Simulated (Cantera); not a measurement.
Input (Python, Cantera) and output of one run.

```python
import numpy as np
import cantera as ct

gas_names = """
    N2 ZrO2 O
""".split()
cond_names = """
    ZrN(s) ZrN(L)
""".split()


# ... load() reads the species with a 1 bar reference pressure and builds the phases ...
species = {s.name: s for s in load("nasa_gas.yaml", gas_names) + load("nasa_condensed.yaml", cond_names)}
# Each term lists the table entries of one substance; the one whose range holds T is used.
reactions = {
    'N2(g) + 2 ZrO2(g) = 4 O(g) + 2 ZrN':
        [(-1, ['N2']), (-2, ['ZrO2']), (4, ['O']), (2, ['ZrN(s)', 'ZrN(L)'])],
}


def pick(names, T):
    return next(species[n] for n in names if species[n].thermo.min_temp <= T <= species[n].thermo.max_temp)


results = []
for label, terms in reactions.items():
    print(label)
    print("     T/K   dH/kJ  dS/(J/K)   dG/kJ   log10 K")
    for T in [1550, 1650, 1750, 1850, 1950]:
        used = [(nu, pick(names, T)) for nu, names in terms]
        dH = sum(nu * s.thermo.h(T) for nu, s in used) / 1e6
        dS = sum(nu * s.thermo.s(T) for nu, s in used) / 1e3
        dG = dH - T * dS / 1e3
        logK = -dG * 1e6 / (ct.gas_constant * T * np.log(10))
        results.append((label, T, dH, dS, dG, logK, [s.name for _, s in used]))
        print(f"{T:8g} {dH:8.1f} {dS:8.1f} {dG:8.1f} {logK:8.2f}")
```

It prints:

```
N2(g) + 2 ZrO2(g) = 4 O(g) + 2 ZrN
     T/K   dH/kJ  dS/(J/K)   dG/kJ   log10 K
    1550    895.4     58.1    805.4   -27.14
    1650    900.2     61.1    799.4   -25.31
    1750    905.1     64.0    793.2   -23.67
    1850    910.2     66.8    786.6   -22.21
    1950    915.3     69.5    779.8   -20.89
```

Standard-state values (1 bar) from the NASA 1993 polynomials, evaluated with Cantera. ZrN: taken at fixed stoichiometry. Condensed species are held in their standard states even where they would react or evaporate.
